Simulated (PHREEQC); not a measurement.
Part of a PHREEQC output (ion-association model, phreeqc.dat) (species under 1e-09 mol/kgw left out):

```
Initial solution 1.

-----------------------------Solution composition------------------------------

	Elements           Molality       Moles

	C(4)              1.900e-04   1.900e-04
	Mg                1.600e-01   1.600e-01
	S(6)              1.600e-01   1.600e-01

----------------------------Description of solution----------------------------

                                       pH  =   5.212      Charge balance
                                       pe  =   4.000
    Specific Conductance (µS/cm,  20°C)  = 10145
                        Density (g/cm³)  =   1.01732
                               Volume (L)  =   1.00192
                        Activity of water  =   0.996
                 Ionic strength (mol/kgw)  =   2.969e-01
                       Mass of water (kg)  =   1.000e+00
                 Total alkalinity (eq/kg)  =  -2.318e-17
                       Total CO2 (mol/kg)  =   1.900e-04
                       Temperature (°C)  =  20.00
                  Electrical balance (eq)  =  -3.275e-15
 Percent error, 100*(Cat-|An|)/(Cat+|An|)  =  -0.00
                               Iterations  =   8
                                  Total H  = 1.110125e+02
                                  Total O  = 5.614662e+01

----------------------------Distribution of species----------------------------

                                               Log       Log       Log    mole V
   Species          Molality    Activity  Molality  Activity     Gamma  cm³/mol

   H+              7.824e-06   6.133e-06    -5.107    -5.212    -0.106      0.00
   OH-             1.643e-09   1.112e-09    -8.784    -8.954    -0.170     -3.54
   H2O             5.551e+01   9.960e-01     1.744    -0.002     0.000     18.05
C(4)          1.900e-04
   CO2             1.684e-04   1.803e-04    -3.774    -3.744     0.030     34.19
   HCO3-           1.679e-05   1.216e-05    -4.775    -4.915    -0.140     25.47
   MgHCO3+         4.775e-06   3.298e-06    -5.321    -5.482    -0.161      5.58
   MgCO3           1.629e-09   1.744e-09    -8.788    -8.758     0.030    -17.08
Mg            1.600e-01
   MgSO4           8.578e-02   9.185e-02    -1.067    -1.037     0.030      5.63
   Mg+2            7.422e-02   2.365e-02    -1.130    -1.626    -0.497    -20.63
   MgHCO3+         4.775e-06   3.298e-06    -5.321    -5.482    -0.161      5.58
   MgOH+           1.181e-08   8.808e-09    -7.928    -8.055    -0.128     (0)
   MgCO3           1.629e-09   1.744e-09    -8.788    -8.758     0.030    -17.08
S(6)          1.600e-01
   MgSO4           8.578e-02   9.185e-02    -1.067    -1.037     0.030      5.63
   SO4-2           7.421e-02   1.889e-02    -1.130    -1.724    -0.594     15.65
   HSO4-           1.376e-05   1.012e-05    -4.861    -4.995    -0.133     40.35

------------------------------Saturation indices-------------------------------

  Phase               SI** log IAP   log K(293 K,   1 atm)

  CO2(g)           -2.34     -3.74   -1.41  CO2
  H2(g)           -18.46    -21.55   -3.09  H2
  H2O(g)           -1.64     -0.00    1.63  H2O
  O2(g)           -48.07    -50.92   -2.85  O2

**For a gas, SI = log10(fugacity). Fugacity = pressure * phi / 1 atm.
  For ideal gases, phi = 1.
```

Q: What share of the S does its main species hold, and what mean charge does dissolved S carry?

A: MgSO4 holds 54 % of the S; over all its species the charge per S is -0.93.

No solid was allowed to form. Rows of some solids may be left out of the saturation table. The pe isn't typed and stays at its default of 4, so the indices of metals, sulfur and redox gases mean little.
